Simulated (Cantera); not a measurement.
A perfectly stirred reactor is fed with C₂H₆ : O₂ : N₂ = 1 : 4.32 : 16.2 (molar parts), equivalence ratio 0.81, at 3750 Torr; it is adiabatic with a 323 K inlet, and is followed from long to short residence time, starting on the burning branch (τ in s: 0.42, 0.14, 0.048, 0.016, 0.0055, 0.0018, 0.00063, 0.00021, 7.2e-05, 2.4e-05, 8.2e-06).

Detailed kinetics in Cantera: GRI-Mech 3.0 (53 species, 325 reactions).

Problem. What does this change do: N2 16.2 to 12 parts?

Solution. 
```
quantity                                                                      before                               after
------------------------------------------------  ----------------------------------  ----------------------------------
blow-out, bracketed by the residence times tried  burning at 72.0 µs, out at 24.0 µs  burning at 24.0 µs, out at 8.20 µs
x(C₂H₆) at τ = 0.420 s                                                       4.01e-8                             9.82e-9
x(O₂) at τ = 0.420 s                                                          0.0364                              0.0432
x(CH₄) at τ = 0.420 s                                                        5.09e-8                             1.17e-8
x(HCN) at τ = 0.420 s                                                        3.31e-8                             1.92e-8
x(H₂O) at τ = 0.420 s                                                          0.135                               0.164
x(C₂H₆) at τ = 1.80 ms                                                       5.49e-6                             2.04e-6
x(O₂) at τ = 1.80 ms                                                          0.0385                              0.0473
x(CH₄) at τ = 1.80 ms                                                        1.68e-6                             1.50e-6
x(HCN) at τ = 1.80 ms                                                        1.48e-7                             3.50e-7
x(H₂O) at τ = 1.80 ms                                                          0.133                               0.162
```
